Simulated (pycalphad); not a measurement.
All values are pycalphad results on the COST 507 light-alloy database (1999) (1 atm), not direct measurements. The database dates from 1999; later assessments differ in places, in temperatures and in the compounds included. Amounts are mole fractions of atoms.

Q: Give the equilibrium state of Al-29.81N (wt.%) at 875 K.

A: 
```
T = 875.00 K, P = 101325 Pa, N = 1 mol of atoms
G = -160755 J/mol, H = -130530 J/mol, S = 34.54 J/(mol K)  (SER reference)
chemical potentials (J/mol): Al -34404, N -315183
phase             fraction      x(Al)       x(N)
ALN                 0.9000     0.5000     0.5000
FCC_A1              0.1000     1.0000      1e-14
```

Q: Give the equilibrium state of Al-29.81N (wt.%) at 2375 K.

A: ALN, fraction 0.900, with 34.2 N wt.%; liquid, fraction 0.100, with 0.07 N wt.%.

Database names, with the compositions (at.%) that they take in these runs: ALN: Al 50 N 50. FCC_A1 is fcc.
